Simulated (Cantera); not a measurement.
Input (Python, Cantera) and output of one run.

```python
import numpy as np
import cantera as ct

gas_names = """
    OH N2O H N H2O2 NH3 O
""".split()
cond_names = """
    VN(s) VO(s) VO(L) V(cr) V(L) V2O4(I) V2O4(II) V2O4(L)
""".split()


# ... load() reads the species with a 1 bar reference pressure and builds the phases ...
species = {s.name: s for s in load("nasa_gas.yaml", gas_names) + load("nasa_condensed.yaml", cond_names)}
# Each term lists the table entries of one substance; the one whose range holds T is used.
reactions = {
    '2 VN + 3 OH(g) = 2 VO + N2O(g) + 3 H(g)':
        [(-2, ['VN(s)']), (-3, ['OH']), (2, ['VO(s)', 'VO(L)']), (1, ['N2O']), (3, ['H'])],
    '6 V + 4 N(g) + 6 H2O2(g) = 3 V2O4 + 4 NH3(g)':
        [(-6, ['V(cr)', 'V(L)']), (-4, ['N']), (-6, ['H2O2']), (3, ['V2O4(I)', 'V2O4(II)', 'V2O4(L)']), (4, ['NH3'])],
    'V2O4 = 2 VO + 2 O(g)':
        [(-1, ['V2O4(I)', 'V2O4(II)', 'V2O4(L)']), (2, ['VO(s)', 'VO(L)']), (2, ['O'])],
}


def pick(names, T):
    return next(species[n] for n in names if species[n].thermo.min_temp <= T <= species[n].thermo.max_temp)


results = []
for label, terms in reactions.items():
    print(label)
    print("     T/K   dH/kJ  dS/(J/K)   dG/kJ   log10 K")
    for T in [300, 1248, 1348, 1448, 1548, 1648, 1748, 1848]:
        used = [(nu, pick(names, T)) for nu, names in terms]
        dH = sum(nu * s.thermo.h(T) for nu, s in used) / 1e6
        dS = sum(nu * s.thermo.s(T) for nu, s in used) / 1e3
        dG = dH - T * dS / 1e3
        logK = -dG * 1e6 / (ct.gas_constant * T * np.log(10))
        results.append((label, T, dH, dS, dG, logK, [s.name for _, s in used]))
        print(f"{T:8g} {dH:8.1f} {dS:8.1f} {dG:8.1f} {logK:8.2f}")
```

Output:

```
2 VN + 3 OH(g) = 2 VO + N2O(g) + 3 H(g)
     T/K   dH/kJ  dS/(J/K)   dG/kJ   log10 K
     300    188.3     16.7    183.3   -31.92
    1248    221.7     64.4    141.4    -5.92
    1348    225.7     67.5    134.8    -5.22
    1448    229.8     70.4    127.9    -4.61
    1548    233.9     73.1    120.7    -4.07
    1648    238.0     75.7    113.2    -3.59
    1748    242.2     78.2    105.5    -3.15
    1848    246.4     80.5     97.6    -2.76
6 V + 4 N(g) + 6 H2O2(g) = 3 V2O4 + 4 NH3(g)
     T/K   dH/kJ  dS/(J/K)   dG/kJ   log10 K
     300  -5538.2  -1112.3  -5204.5   906.16
    1248  -5455.5   -957.6  -4260.3   178.31
    1348  -5448.4   -952.2  -4164.8   161.38
    1448  -5441.4   -947.2  -4069.9   146.81
    1548  -5434.5   -942.6  -3975.4   134.14
    1648  -5427.6   -938.3  -3881.4   123.02
    1748  -5420.9   -934.3  -3787.7   113.18
    1848  -5075.1   -744.0  -3700.2   104.59
V2O4 = 2 VO + 2 O(g)
     T/K   dH/kJ  dS/(J/K)   dG/kJ   log10 K
     300   1062.0    296.9    973.0  -169.40
    1248   1056.0    276.5    711.0   -29.76
    1348   1056.5    276.8    683.3   -26.48
    1448   1057.1    277.3    655.6   -23.65
    1548   1057.8    277.7    627.9   -21.19
    1648   1058.6    278.2    600.1   -19.02
    1748   1059.5    278.7    572.2   -17.10
    1848    947.4    217.0    546.3   -15.44
```

Source: NASA polynomial tables (part measured, part estimated), evaluated in Cantera. VN, VO: taken at fixed stoichiometry. Condensed species are held in their standard states even where they would react or evaporate.
